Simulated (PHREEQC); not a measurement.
0.013 mol of Quartz (SiO2) reacts with 1 kg of water at 25 °C by the database's rate law, with 0.92 m² per mol, salt factor 1. O2 is buffered at 0.21 atm. The system is closed to CO2. Precipitation was switched off in this run.

Base run: PHREEQC, ion-association model, phreeqc.dat. Each further column changes one thing. The table gives dissolved Si (mol/kgw).

```tsv
time (s)	base	surface area ten times larger	temperature from 25 to 40 °C
4.38e7	1.06e-8	1.06e-7	6.05e-8
1.31e8	3.19e-8	3.18e-7	1.81e-7
1.75e8	4.25e-8	4.24e-7	2.42e-7
2.19e8	5.32e-8	5.30e-7	3.02e-7
3.06e8	7.44e-8	7.41e-7	4.23e-7
3.94e8	9.57e-8	9.52e-7	5.44e-7
4.38e8	1.06e-7	1.06e-6	6.04e-7
4.81e8	1.17e-7	1.16e-6	6.64e-7
5.69e8	1.38e-7	1.37e-6	7.85e-7
6.56e8	1.59e-7	1.58e-6	9.05e-7
7.00e8	1.70e-7	1.69e-6	9.65e-7
```

 At this temperature some constants are extrapolated from 25 °C, and those without enthalpy data are left unchanged.
